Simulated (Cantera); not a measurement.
Cantera run, input and output.

```python
import numpy as np
import cantera as ct

gas = ct.Solution("gri30.yaml")
gas.TPX = 600, 17000, {'C2H6': 1, 'O2': 3.8, 'N2': 14.3}
flame = ct.FreeFlame(gas, width=0.14)
flame.set_refine_criteria(ratio=3, slope=0.08, curve=0.16)
flame.transport_model = "mixture-averaged"
flame.solve(loglevel=0, auto=True)
z, T = flame.grid, flame.T
thick = (T[-1] - T[0]) / np.gradient(T, z).max()
show = ['C2H6', 'O2', 'CO', 'NO', 'O', 'H2O2']
print(f"laminar burning velocity  {flame.velocity[0] * 100:.3f} cm/s")
print(f"burnt temperature         {T[-1]:.1f} K")
print(f"thermal thickness         {thick * 1e3:.4f} mm")
print(f"grid points               {len(z)}")
z0 = z[flame.heat_release_rate.argmax()]
print(f"{'z/mm':>9s}{'T/K':>9s}{'u/(m/s)':>9s}" + "".join(f"{s:>11s}" for s in show))
rows = []
for k in (-3, -2, -1.5, -1, -0.5, -0.25, 0, 0.25, 0.5, 1, 2, 4, 8):
    zz = z0 + k * thick
    rows.append([k * thick, np.interp(zz, z, T), np.interp(zz, z, flame.velocity),
                 *(np.interp(zz, z, flame.X[gas.species_index(s)]) for s in show)])
    print(f"{rows[-1][0] * 1e3:9.3f}{rows[-1][1]:9.1f}{rows[-1][2]:9.3f}" + "".join(f"{x:11.3e}" for x in rows[-1][3:]))
```

It prints:

```
laminar burning velocity  167.174 cm/s
burnt temperature         2299.7 K
thermal thickness         1.4663 mm
grid points               167
     z/mm      T/K  u/(m/s)       C2H6         O2         CO         NO          O       H2O2
   -4.399    600.1    1.673  5.231e-02  1.988e-01  2.468e-06  9.770e-11  1.175e-12  1.352e-08
   -2.933    601.1    1.679  5.221e-02  1.983e-01  3.140e-05  1.254e-09  9.347e-11  1.701e-07
   -2.199    605.3    1.695  5.205e-02  1.975e-01  1.625e-04  6.661e-09  1.603e-09  8.385e-07
   -1.466    642.9    1.812  5.104e-02  1.936e-01  1.429e-03  6.524e-08  5.375e-08  5.459e-06
   -0.733    952.2    2.745  3.921e-02  1.658e-01  1.436e-02  8.272e-07  4.019e-06  1.724e-05
   -0.367   1335.9    3.940  1.817e-02  1.277e-01  3.528e-02  2.241e-06  7.861e-05  1.390e-05
    0.000   1707.8    5.134  1.601e-03  8.287e-02  5.913e-02  5.009e-06  1.151e-03  1.652e-06
    0.367   1852.9    5.594  1.267e-05  5.559e-02  6.235e-02  8.718e-06  4.839e-03  1.716e-07
    0.733   1882.4    5.674  2.342e-08  4.432e-02  5.439e-02  1.128e-05  7.470e-03  8.129e-08
    1.466   1905.1    5.715  3.061e-13  3.753e-02  4.255e-02  1.360e-05  8.762e-03  7.679e-08
    2.933   1931.6    5.769  9.905e-20  3.451e-02  3.457e-02  1.626e-05  8.814e-03  6.997e-08
    5.865   1966.6    5.856  7.618e-24  3.314e-02  3.206e-02  2.138e-05  8.207e-03  6.106e-08
   11.731   2018.8    5.989  1.148e-30  3.174e-02  3.054e-02  3.212e-05  7.097e-03  4.997e-08
```

Computed with Cantera and GRI-Mech 3.0 (53 species, 325 reactions). Burning velocities carry a grid error of a few per cent, more on coarse grids.
